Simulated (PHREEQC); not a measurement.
# Acid mine or pickling water: speciation

A made-up water analysis in mg/kgw, 25 °C, pH 3.86, pe 11.6: Na 164; K 0.0665; Ca 228; Mg 72.5; Cl 62.5; S(6) as SO4 1140; Ba 2.75; Ni 24.8; Fe(3) 15.6.

Na is adjusted to close the charge balance.
Valence states are taken as typed.

Equilibrium calculation in PHREEQC: ion-association model, wateq4f.dat.

```yaml
ionic_strength: 0.0341 mol/kgw
total_alkalinity: -0.447 meq/kg
```

```tsv
species	molality	activity	log γ
SO4-2	0.00862	0.00442	-0.290
Na+	0.00640	0.00541	-0.073
Ca+2	0.00391	0.00203	-0.283
Mg+2	0.00193	0.00102	-0.276
CaSO4	0.00178	0.00179	0.003
Cl-	0.00176	0.00147	-0.077
MgSO4	0.00105	0.00106	0.003
Ni+2	0.000295	0.000149	-0.297
H+	0.000159	0.000138	-0.061
NaSO4-	0.000141	0.000120	-0.071
NiSO4	0.000127	0.000128	0.003
Fe(OH)2+	0.000127	0.000107	-0.071
FeOH+2	8.72e-5	4.48e-5	-0.289
HSO4-	7.03e-5	5.93e-5	-0.074
FeSO4+	5.48e-5	4.64e-5	-0.072
```

This is a speciation only: nothing precipitates in the calculation. Examples of supersaturated solids here: Barite, Jarosite-K. Others may be too.
